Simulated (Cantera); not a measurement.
A Cantera script and its output.

```python
import numpy as np
import cantera as ct

gas = ct.Solution("gri30.yaml")
gas.TP = 300, 120000
flame = ct.CounterflowDiffusionFlame(gas, width=0.02)
flame.fuel_inlet.X, flame.fuel_inlet.T = {'C2H4': 1}, 350
flame.oxidizer_inlet.X, flame.oxidizer_inlet.T = {'O2': 0.18, 'N2': 0.82}, 550
flame.set_refine_criteria(ratio=3, slope=0.12, curve=0.24, prune=0.03)
show = ['OH', 'H', 'NO', 'CO', 'C2H2']

rows = []
print(f"{'mdot':>8s}{'a_max':>10s}{'a_mean':>10s}{'Tmax/K':>9s}" + "".join(f"{s:>11s}" for s in show) + "   (peak mole fractions)")
for i, mdot in enumerate([0.3, 0.42, 0.58, 0.8, 1.1, 1.5, 2.1, 3, 4.1, 5.7]):  # kg/m2/s on the oxidiser side
    flame.oxidizer_inlet.mdot, flame.fuel_inlet.mdot = mdot, 1.4 * mdot
    flame.solve(loglevel=0, auto=(i == 0))
    if flame.T.max() < max(350, 550) + 100:
        print(f"{mdot:8.3g}  no burning solution found from the previous one")
        break
    dT = np.abs(np.gradient(flame.T, flame.grid))
    rows.append([flame.strain_rate("max"), flame.strain_rate("mean"), flame.T.max(),
                 *(flame.X[gas.species_index(s)].max() for s in show), max(dT[0], dT[-1]) / dT.max()])
    print(f"{mdot:8.3g}{rows[-1][0]:10.1f}{rows[-1][1]:10.1f}{rows[-1][2]:9.1f}" + "".join(f"{x:11.3e}" for x in rows[-1][3:-1]))
```

Output:

```
    mdot     a_max    a_mean   Tmax/K         OH          H         NO         CO       C2H2   (peak mole fractions)
     0.3     230.5      38.0   2114.1  6.465e-03  4.064e-03  3.290e-04  7.510e-02  7.516e-02
    0.42     314.5      53.3   2095.9  6.474e-03  4.340e-03  3.128e-04  7.437e-02  7.409e-02
    0.58     424.8      73.6   2081.5  6.487e-03  4.632e-03  2.971e-04  7.402e-02  7.331e-02
     0.8     572.4     101.5   2065.9  6.458e-03  4.919e-03  2.785e-04  7.379e-02  7.256e-02
     1.1     769.3     139.5   2048.1  6.378e-03  5.194e-03  2.559e-04  7.370e-02  7.145e-02
     1.5    1023.5     190.2   2028.0  6.243e-03  5.433e-03  2.298e-04  7.375e-02  6.998e-02
     2.1    1392.8     266.3   2004.0  6.038e-03  5.659e-03  1.984e-04  7.423e-02  6.794e-02
       3    1925.4     380.5   1973.6  5.720e-03  5.818e-03  1.619e-04  7.555e-02  6.514e-02
     4.1    2550.4     520.0   1942.7  5.358e-03  5.877e-03  1.281e-04  7.758e-02  6.179e-02
     5.7    3420.5     722.9   1902.5  4.846e-03  5.780e-03  9.183e-05  8.098e-02  5.707e-02
```

Cantera simulation using GRI-Mech 3.0 (53 species, 325 reactions); the numbers are that mechanism's predictions, not measurements. GRI-Mech 3.0 was tuned for natural gas; its chemistry of ethylene as a main component is partial and can be far from experiment. GRI-Mech 3.0 has no aromatics or soot, which form on the fuel side of real flames. The maximum strain rate includes the flame's own expansion and is several times the mean.
